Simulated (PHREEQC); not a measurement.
Predominance of As at 25 °C: total As 2e-05 mol/kgw, in an inert sodium salt; pH is set by adding NaOH or an inert acid, and the ionic strength runs from 0.10 to 0.24 mol/kgw over the map. No CO2 enters from the air. The second axis is pe, inside the stability field of water, with full redox equilibrium. Solids allowed: Arsenolite, As_native. Others were left out.  Each point names the form that holds most of the As.

All values are PHREEQC results (ion-association model, wateq4f.dat), not measurements.

Question: At pe = -8.5, how does the predominant form change with pH (grid from 9 to 13, step 1)?

Answer: As_native (solid) at pH 9 to 10; H2AsO3- at pH 11; AsO4-3 at pH 12 to 13.

Question: At pe = 2, how does the predominant form change with pH (grid from 1 to 13, step 1)?

Answer: H3AsO3 (aq) at pH 1 to 5; H2AsO4- at pH 6; HAsO4-2 at pH 7 to 11; AsO4-3 at pH 12 to 13.

Phases and species missing from the database can't appear, and slow reactions may keep a real system off this map.
